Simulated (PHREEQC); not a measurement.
PHREEQC input (ion-association model, wateq4f.dat):

```
SOLUTION 1
  temp 25
  units mol/kgw
  pH 7 charge
  F 0.35
  Cs 0.24
  Si 4.1e-07
END
```

Output:

```
Initial solution 1.

-----------------------------Solution composition------------------------------

	Elements           Molality       Moles

	Cs                2.400e-01   2.400e-01
	F                 3.500e-01   3.500e-01
	Si                4.100e-07   4.100e-07

----------------------------Description of solution----------------------------

                                       pH  =   3.570      Charge balance
                                       pe  =   4.000
                        Activity of water  =   0.991
                 Ionic strength (mol/kgw)  =   2.403e-01
                       Mass of water (kg)  =   1.000e+00
                 Total alkalinity (eq/kg)  =  -1.100e-01
                       Temperature (°C)  =  25.00
                  Electrical balance (eq)  =   1.685e-17
 Percent error, 100*(Cat-|An|)/(Cat+|An|)  =   0.00
                               Iterations  =  12
                                  Total H  = 1.111224e+02
                                  Total O  = 5.550622e+01

----------------------------Distribution of species----------------------------

                                               Log       Log       Log    mole V
   Species          Molality    Activity  Molality  Activity     Gamma  cm³/mol

   H+              3.406e-04   2.693e-04    -3.468    -3.570    -0.102      0.00
   OH-             5.324e-11   3.684e-11   -10.274   -10.434    -0.160     (0)
   H2O             5.551e+01   9.908e-01     1.744    -0.004     0.000     18.07
Cs            2.400e-01
   Cs+             2.400e-01   1.775e-01    -0.620    -0.751    -0.131     (0)
F             3.500e-01
   F-              1.982e-01   1.372e-01    -0.703    -0.863    -0.160     (0)
   HF              5.241e-02   5.539e-02    -1.281    -1.257     0.024     (0)
   HF2-            4.212e-02   2.915e-02    -1.375    -1.535    -0.160     (0)
   H2F2            7.564e-03   7.994e-03    -2.121    -2.097     0.024     (0)
   SiF6-2          4.100e-07   1.145e-07    -6.387    -6.941    -0.554     (0)
H(0)          9.712e-19
   H2              4.856e-19   5.133e-19   -18.314   -18.290     0.024     (0)
O(0)          0.000e+00
   O2              0.000e+00   0.000e+00   -55.833   -55.809     0.024     (0)
Si            4.100e-07
   SiF6-2          4.100e-07   1.145e-07    -6.387    -6.941    -0.554     (0)
   H4SiO4          1.971e-18   2.083e-18   -17.705   -17.681     0.024     (0)
   H3SiO4-         1.619e-24   1.141e-24   -23.791   -23.943    -0.152     (0)
   H2SiO4-2        9.876e-34   2.882e-34   -33.005   -33.540    -0.535     (0)

------------------------------Saturation indices-------------------------------

  Phase               SI** log IAP   log K(298 K,   1 atm)

  Chalcedony      -14.12    -17.67   -3.55  SiO2
  Cristobalite    -14.09    -17.67   -3.59  SiO2
  H2(g)           -15.14    -18.29   -3.15  H2
  H2O(g)           -1.51     -0.00    1.51  H2O
  O2(g)           -52.92    -55.81   -2.89  O2
  Quartz          -13.69    -17.67   -3.98  SiO2
  Silicagel       -14.66    -17.67   -3.02  SiO2
  SiO2(a)         -14.96    -17.67   -2.71  SiO2

**For a gas, SI = log10(fugacity). Fugacity = pressure * phi / 1 atm.
  For ideal gases, phi = 1.
```

Precipitation was switched off in this run. SiF6-2 is the database's only silicon fluoride. Rows of some solids may be left out of the saturation table. The pe isn't typed and stays at its default of 4, so the indices of metals, sulfur and redox gases mean little.
